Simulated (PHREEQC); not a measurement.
Part of a PHREEQC output (ion-association model, wateq4f.dat) (species under 1e-09 mol/kgw left out):

```
Initial solution 1.

-----------------------------Solution composition------------------------------

	Elements           Molality       Moles

	S(6)              1.120e-02   1.120e-02
	Zn                1.120e-02   1.120e-02

----------------------------Description of solution----------------------------

                                       pH  =   5.738      Charge balance
                                       pe  =   4.000
                        Activity of water  =   1.000
                 Ionic strength (mol/kgw)  =   2.958e-02
                       Mass of water (kg)  =   1.000e+00
                 Total alkalinity (eq/kg)  =   2.669e-14
                       Temperature (°C)  =  25.00
                  Electrical balance (eq)  =  -9.638e-13
 Percent error, 100*(Cat-|An|)/(Cat+|An|)  =  -0.00
                               Iterations  =   5
                                  Total H  = 1.110124e+02
                                  Total O  = 5.555102e+01

----------------------------Distribution of species----------------------------

                                               Log       Log       Log    mole V
   Species          Molality    Activity  Molality  Activity     Gamma  cm³/mol

   H+              2.090e-06   1.828e-06    -5.680    -5.738    -0.058      0.00
   OH-             6.479e-09   5.473e-09    -8.189    -8.262    -0.073     (0)
   H2O             5.551e+01   9.997e-01     1.744    -0.000     0.000     18.07
S(6)          1.120e-02
   SO4-2           7.180e-03   3.814e-03    -2.144    -2.419    -0.275     (0)
   ZnSO4           3.591e-03   3.615e-03    -2.445    -2.442     0.003     (0)
   Zn(SO4)2-2      2.142e-04   1.121e-04    -3.669    -3.950    -0.281     (0)
   HSO4-           7.965e-07   6.780e-07    -6.099    -6.169    -0.070     (0)
Zn            1.120e-02
   Zn+2            7.392e-03   4.043e-03    -2.131    -2.393    -0.262     (0)
   ZnSO4           3.591e-03   3.615e-03    -2.445    -2.442     0.003     (0)
   Zn(SO4)2-2      2.142e-04   1.121e-04    -3.669    -3.950    -0.281     (0)
   ZnOH+           2.850e-06   2.424e-06    -5.545    -5.615    -0.070     (0)
   Zn(OH)2         1.511e-08   1.522e-08    -7.821    -7.818     0.003     (0)

------------------------------Saturation indices-------------------------------

  Phase               SI** log IAP   log K(298 K,   1 atm)

  Bianchite        -3.05     -4.81   -1.76  ZnSO4:6H2O
  Goslarite        -2.85     -4.81   -1.96  ZnSO4:7H2O
  H2(g)           -19.48    -22.63   -3.15  H2
  H2O(g)           -1.51     -0.00    1.51  H2O
  O2(g)           -44.24    -47.13   -2.89  O2
  Zincite(c)       -2.06      9.08   11.14  ZnO
  Zincosite        -7.82     -4.81    3.01  ZnSO4
  Zn(OH)2-a        -3.37      9.08   12.45  Zn(OH)2
  Zn(OH)2-b        -2.67      9.08   11.75  Zn(OH)2
  Zn(OH)2-c        -3.12      9.08   12.20  Zn(OH)2
  Zn(OH)2-e        -2.42      9.08   11.50  Zn(OH)2
  Zn(OH)2-g        -2.63      9.08   11.71  Zn(OH)2
  Zn2(OH)2SO4      -3.23      4.27    7.50  Zn2(OH)2SO4
  Zn3O(SO4)2      -19.56     -0.54   19.02  ZnO:2ZnSO4
  Zn4(OH)6SO4      -5.96     22.44   28.40  Zn4(OH)6SO4
  ZnMetal         -36.15    -10.39   25.76  Zn
  ZnO(a)           -2.23      9.08   11.31  ZnO
  ZnSO4:H2O        -4.24     -4.81   -0.57  ZnSO4:H2O

**For a gas, SI = log10(fugacity). Fugacity = pressure * phi / 1 atm.
  For ideal gases, phi = 1.
```

### Question
What share of the Zn does its main species hold, and what mean charge does dissolved Zn carry?

### Answer
Zn+2 holds 66 % of the Zn; over all its species the charge per Zn is 1.28.

Precipitation was switched off in this run. Rows of some solids may be left out of the saturation table. The pe isn't typed and stays at its default of 4, so the indices of metals, sulfur and redox gases mean little.
